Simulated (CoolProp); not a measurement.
The fluid at 425.71 K and 0.00695 MPa (gas) is heated at constant pressure to 501.1 K. The same conditions are run with several fluids, on thermodynamics alone (safety and materials aside).

Values from CoolProp's reference Helmholtz-energy equation of state of each fluid (n-dodecane: Lemmon 2004; toluene: Lemmon 2006; methane: Setzmann 1991; sulfur dioxide: Gao 2016).

Q: Rank n-dodecane, toluene, methane, sulfur dioxide by heat (kJ/kg), highest first.

A: methane (208), n-dodecane (178), toluene (131), sulfur dioxide (53.5)

```json
[
 {"fluid": "n-dodecane", "final density (kg/m³)": "0.285"},
 {"fluid": "toluene", "final density (kg/m³)": "0.154"},
 {"fluid": "methane", "final density (kg/m³)": "0.0268"},
 {"fluid": "sulfur dioxide", "final density (kg/m³)": "0.107"}
]
```
